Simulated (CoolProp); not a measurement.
Vapour-liquid equilibrium of R125 (1) + CF3OCH3 (HFE-143m) (2) at 14.25 °C; x and y are mole fractions of (1).

Model: multi-fluid Helmholtz-energy mixture model, Lemmon 2005 and Akasaka 2012; pair parameters Bell 2016, in CoolProp.

Problem. Give the bubble pressure and the first vapour's composition at x = 0.05, 0.25, 0.55. Is there an azeotrope?

Solution. x = 0.05: 0.4398 MPa, y = 0.098; x = 0.25: 0.5498 MPa, y = 0.412; x = 0.55: 0.7306 MPa, y = 0.720. No azeotrope shows between x = 0.05 and 0.95.

The pair parameters rest on a limited set of measurements; away from them the model extrapolates.
